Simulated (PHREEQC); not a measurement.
FeCl3 is added in steps, without added water, to 1 kg of water holding 0.083 mol H2SO4, 0.017 mol Al2(SO4)3 and 0.0004 mol MnSO4, at 25 °C. The system is closed to oxygen. No CO2 enters from the air. Solids allowed: Boehmite, Goethite, Pyrochroite, Basaluminite. Others were left out.

Base run: PHREEQC, ion-association model, wateq4f.dat. Each further column changes one thing. The table gives Goethite (mol).

```tsv
FeCl3 added (mol)	base	all activity coefficients set to 1	Davies equation for every ion	metal-ligand complexes left out	database phreeqc.dat
0	0	0	0	0	0
0.03375	0.0155	0.0128	0.0163	___	0.0151
0.05625	0.0262	0.0228	___	0.0516	0.0256
0.09	0.0393	0.0347	0.0402	___	0.0382
0.1237	0.0494	0.0434	0.0504	0.0996	0.0479
0.1462	0.0549	0.0477	___	0.112	0.0531
0.18	0.0615	___	___	0.129	0.0593
0.2137	0.0667	0.0564	0.0676	0.143	0.0640
0.2362	0.0695	0.0583	0.0703	0.152	0.0666
0.27	0.0731	0.0606	0.0735	___	0.0696
```

### Question
Complete the blanks.

### Answer

- 0.03375, metal-ligand complexes left out: 0.0319
- 0.05625, Davies equation for every ion: 0.0272
- 0.09, metal-ligand complexes left out: 0.0776
- 0.1462, Davies equation for every ion: 0.0559
- 0.18, all activity coefficients set to 1: 0.0527
- 0.18, Davies equation for every ion: 0.0625
- 0.27, metal-ligand complexes left out: 0.164

The ionic strength passes 0.7 mol/kgw, the rough limit of the ion-association models, in part of: base; Davies equation for every ion; metal-ligand complexes left out; database phreeqc.dat.  phreeqc.dat and wateq4f.dat share most of their constants, so their agreement is no independent check. Solids allowed in the column 'database phreeqc.dat': Al(OH)3(a), Goethite, Pyrochroite.
